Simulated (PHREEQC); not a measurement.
PHREEQC input (ion-association model, wateq4f.dat):

```
SOLUTION 1
  temp 55
  units mol/kgw
  pH 7 charge
  F 0.1431
  N(-3) 0.14
  Si 0.00025
  Cl 0.22
END
```

Output (species under 1e-12 mol/kgw left out):

```
Initial solution 1.

-----------------------------Solution composition------------------------------

	Elements           Molality       Moles

	Cl                2.200e-01   2.200e-01
	F                 1.431e-01   1.431e-01
	N(-3)             1.400e-01   1.400e-01
	Si                2.500e-04   2.500e-04

----------------------------Description of solution----------------------------

                                       pH  =   1.191      Charge balance
                                       pe  =   4.000
                        Activity of water  =   0.990
                 Ionic strength (mol/kgw)  =   2.223e-01
                       Mass of water (kg)  =   1.000e+00
                 Total alkalinity (eq/kg)  =  -2.231e-01
                       Temperature (°C)  =  55.00
                  Electrical balance (eq)  =  -8.055e-15
 Percent error, 100*(Cat-|An|)/(Cat+|An|)  =  -0.00
                               Iterations  =  17
                                  Total H  = 1.117945e+02
                                  Total O  = 5.550622e+01

----------------------------Distribution of species----------------------------

                                               Log       Log       Log    mole V
   Species          Molality    Activity  Molality  Activity     Gamma  cm³/mol

   H+              8.210e-02   6.440e-02    -1.086    -1.191    -0.105      0.00
   OH-             1.586e-12   1.087e-12   -11.800   -11.964    -0.164     (0)
   H2O             5.551e+01   9.903e-01     1.744    -0.004     0.000     18.28
Cl            2.200e-01
   Cl-             2.200e-01   1.519e-01    -0.658    -0.819    -0.161     (0)
F             1.431e-01
   HF              1.159e-01   1.220e-01    -0.936    -0.914     0.022     (0)
   H2F2            1.177e-02   1.239e-02    -1.929    -1.907     0.022     (0)
   F-              1.042e-03   7.139e-04    -2.982    -3.146    -0.164     (0)
   HF2-            5.563e-04   3.811e-04    -3.255    -3.419    -0.164     (0)
   SiF6-2          2.500e-04   6.724e-05    -3.602    -4.172    -0.570     (0)
N(-3)         1.400e-01
   NH4+            1.400e-01   1.021e-01    -0.854    -0.991    -0.137     (0)
   NH3             6.148e-09   6.148e-09    -8.211    -8.211     0.000     (0)
Si            2.500e-04
   SiF6-2          2.500e-04   6.724e-05    -3.602    -4.172    -0.570     (0)
   H4SiO4          2.191e-10   2.307e-10    -9.659    -9.637     0.022     (0)

------------------------------Saturation indices-------------------------------

  Phase               SI** log IAP   log K(328 K,   1 atm)

  Chalcedony       -6.39     -9.63   -3.23  SiO2
  Cristobalite     -6.41     -9.63   -3.22  SiO2
  H2(g)           -10.38    -13.65   -3.27  H2
  H2O(g)           -0.81     -0.00    0.80  H2O
  NH3(g)           -9.43     -8.21    1.22  NH3
  O2(g)           -53.24    -56.29   -3.05  O2
  Quartz           -6.05     -9.63   -3.58  SiO2
  Silicagel        -6.91     -9.63   -2.72  SiO2
  SiO2(a)          -7.14     -9.63   -2.49  SiO2

**For a gas, SI = log10(fugacity). Fugacity = pressure * phi / 1 atm.
  For ideal gases, phi = 1.
```

This is a speciation only: nothing precipitates in the calculation. Species that the database lacks are ignored. wateq4f.dat counts part of the HF as a dimer, H2F2, which phreeqc.dat doesn't know; its constant is uncertain. Constants without temperature data keep their 25 °C values here. SiF6-2 is the database's only silicon fluoride. Rows of some solids may be left out of the saturation table. The pe isn't typed and stays at its default of 4, so the indices of metals, sulfur and redox gases mean little. Solids whose constants lack an enthalpy keep their 25 °C log K in the table.
